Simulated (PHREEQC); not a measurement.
Part of a PHREEQC output (ion-association model, wateq4f.dat) (species under 1e-09 mol/kgw left out):

```
Initial solution 1.

-----------------------------Solution composition------------------------------

	Elements           Molality       Moles

	C(4)              1.353e-05   1.353e-05  Equilibrium with CO2(g)
	Ni                1.700e-03   1.700e-03
	S(6)              2.800e-03   2.800e-03

----------------------------Description of solution----------------------------

                                       pH  =   2.755      Charge balance
                                       pe  =   4.000
                        Activity of water  =   1.000
                 Ionic strength (mol/kgw)  =   8.377e-03
                       Mass of water (kg)  =   1.000e+00
                 Total alkalinity (eq/kg)  =  -2.200e-03
                       Total CO2 (mol/kg)  =   1.353e-05
                       Temperature (°C)  =  25.00
                  Electrical balance (eq)  =   1.941e-11
 Percent error, 100*(Cat-|An|)/(Cat+|An|)  =   0.00
                               Iterations  =   8
                                  Total H  = 1.110146e+02
                                  Total O  = 5.551744e+01

----------------------------Distribution of species----------------------------

                                               Log       Log       Log    mole V
   Species          Molality    Activity  Molality  Activity     Gamma  cm³/mol

   H+              1.913e-03   1.757e-03    -2.718    -2.755    -0.037      0.00
   H2O             5.551e+01   9.999e-01     1.744    -0.000     0.000     18.07
C(4)          1.353e-05
   CO2             1.353e-05   1.355e-05    -4.869    -4.868     0.001     (0)
   HCO3-           3.762e-09   3.430e-09    -8.425    -8.465    -0.040     (0)
Ni            1.700e-03
   Ni+2            1.413e-03   9.642e-04    -2.850    -3.016    -0.166     (0)
   NiSO4           2.871e-04   2.877e-04    -3.542    -3.541     0.001     (0)
   Ni(SO4)2-2      3.464e-08   2.364e-08    -7.460    -7.626    -0.166     (0)
S(6)          2.800e-03
   SO4-2           2.225e-03   1.530e-03    -2.653    -2.815    -0.163     (0)
   HSO4-           2.874e-04   2.615e-04    -3.541    -3.583    -0.041     (0)
   NiSO4           2.871e-04   2.877e-04    -3.542    -3.541     0.001     (0)
   Ni(SO4)2-2      3.464e-08   2.364e-08    -7.460    -7.626    -0.166     (0)

------------------------------Saturation indices-------------------------------

  Phase               SI** log IAP   log K(298 K,   1 atm)

  Bunsenite        -9.96      2.49   12.45  NiO
  CO2(g)           -3.40     -4.87   -1.47  CO2
  H2(g)           -13.51    -16.66   -3.15  H2
  H2O(g)           -1.51     -0.00    1.51  H2O
  Morenosite       -3.47     -5.83   -2.36  NiSO4:7H2O
  Ni(OH)2          -8.31      2.49   10.80  Ni(OH)2
  Ni4(OH)6SO4     -30.35      1.65   32.00  Ni4(OH)6SO4
  O2(g)           -56.17    -59.06   -2.89  O2
  Retgersite       -3.79     -5.83   -2.04  NiSO4:6H2O

**For a gas, SI = log10(fugacity). Fugacity = pressure * phi / 1 atm.
  For ideal gases, phi = 1.
```

Q: What share of the S does its main species hold, and what mean charge does dissolved S carry?

A: SO4-2 holds 79 % of the S; over all its species the charge per S is -1.69.

No solid was allowed to form. Complexes and solids missing from the database can't appear. Rows of some solids may be left out of the saturation table. The pe isn't typed and stays at its default of 4, so the indices of metals, sulfur and redox gases mean little.
